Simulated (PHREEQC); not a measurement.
0.77 g of hydrous ferric oxide (600 m²/g; 0.2 weak and 0.005 strong sites per Fe, Dzombak-Morel constants, diffuse double layer) in 1 kg of water with 0.1 mol/kgw of an inert sodium salt, at 25 °C; the pH is set by adding NaOH or the inert anion's acid. O2 is buffered at 0.21 atm. CO2 from the air is kept out. Nothing may precipitate in this run.

Base run: PHREEQC, ion-association model, wateq4f.dat. Each further column changes one thing. The table gives surface charge σ (C/m²).

| pH | base | background salt from 0.1 to 0.01 mol/kgw | oxide from 0.77 to 3.9 g/kgw | 0.0011 mol/kgw MgCl2 added |
|---|---|---|---|---|
| 3 | 0.363 | 0.326 | 0.364 | 0.364 |
| 4 | 0.321 | 0.218 | 0.322 | 0.322 |
| 5 | 0.215 | 0.114 | 0.216 | 0.216 |
| 5.5 | 0.159 | 0.077 | 0.160 | 0.160 |
| 6.5 | 0.074 | 0.030 | 0.074 | 0.075 |
| 7.5 | 0.022 | 0.008 | 0.022 | 0.027 |
| 8.5 | -0.014 | -0.005 | -0.014 | 0.014 |
| 9 | -0.034 | -0.013 | -0.034 | 0.010 |
| 10 | -0.094 | -0.041 | -0.094 | 0.005 |
| 11 | -0.190 | -0.100 | -0.191 | 0.003 |

The oxide is taken as insoluble; below pH 4 it would dissolve. In at least one series the solution becomes supersaturated in solids that the run did not let form, among them Brucite.
